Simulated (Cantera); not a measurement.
Charge: 1 mol acetone, 0.083 mol CO₂, 20 mol H₂, at 2102 °C and 0.100 bar.

These are equilibrium values from Cantera (NASA tables, ideal gas, pure condensed phases), not measurements of a reactor. Candidate condensed phases: C, C₆H₆, C₇H₈, C₈H₁₈, H₂O; 110 gas species. The feed counts by its element totals alone. Rates play no part.

Base state: H₂ 0.905, CO 0.0472, H 0.0424, C₂H₂ (acetylene) 0.00562, CH₄ 1.52e-5, C₄H₂ 1.43e-5, C₂H 1.43e-5, CH₃ 1.32e-5 (mole fractions); condensed: C(graphite).

**Question.** What changes in the equilibrium state with this change: temperature from 2102 °C to 350 °C?

**Answer.** 
```
species            before    after
----------------  -------  -------
H₂                  0.905    0.787
CH₄               1.52e-5    0.155
H₂O               1.44e-7   0.0585
H                  0.0424    <1e-9
CO                 0.0472  4.90e-6
C₂H₂ (acetylene)  0.00562    <1e-9
C₄H₂              1.43e-5    <1e-9
C₂H               1.43e-5    <1e-9
C(graphite), mol     1.64        0
```
